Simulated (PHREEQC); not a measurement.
Make-up at 25 °C: 0.0046 mol/kgw HF, 0.0016 mol/kgw KF and 0.00022 mol/kgw H2SiF6. Closed to the air; pH follows from the charge balance.

Equilibrium calculation in PHREEQC: ion-association model, wateq4f.dat.

Question: Give the saturation index SI = log(IAP/K) of SiO2(a) (SiO2), Chalcedony (SiO2), Quartz (SiO2), before anything precipitates. Which could form?

Answer: SiO2(a) -3.50; Chalcedony -2.66; Quartz -2.23. All of them are undersaturated. (pH 2.94.)

SiF6-2 is the database's only silicon fluoride.

A positive SI says that a solid can form, not how fast.
